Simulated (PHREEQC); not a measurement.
## Brine

Solution (23 °C): 0.75 mol HCl, 0.032 mol MgSO4 and 0.33 mol MgCl2 per kg of water. Closed to the air; pH follows from the charge balance.

Computed with PHREEQC (Pitzer model, pitzer.dat).

**Question.** Give the saturation index SI = log(IAP/K) of Bischofite (MgCl2:6H2O), Hexahydrite (MgSO4:6H2O), Epsomite (MgSO4:7H2O), Kieserite (MgSO4:H2O), before anything precipitates. Which could form?

**Answer.** Bischofite -5.65; Hexahydrite -3.03; Epsomite -2.75; Kieserite -4.25. All of them are undersaturated. (pH 0.02.)

In brines, pH and single-ion activities rest on the MacInnes convention.
